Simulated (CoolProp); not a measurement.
Vapour-liquid equilibrium of R134a (1) + CF3OCH3 (HFE-143m) (2) at 257.8 K; x and y are mole fractions of (1).

Computed with CoolProp (multi-fluid Helmholtz-energy mixture model, Tillner-Roth 1994 and Akasaka 2012; pair parameters Bell 2016).

Q: Give the bubble pressure and the first vapour's composition at x = 0.05, 0.35, 0.8. Is there an azeotrope?

A: x = 0.05: 0.1449 MPa, y = 0.059; x = 0.35: 0.1524 MPa, y = 0.380; x = 0.8: 0.1596 MPa, y = 0.811. No azeotrope shows between x = 0.05 and 0.95.

The pair parameters rest on a limited set of measurements; away from them the model extrapolates.
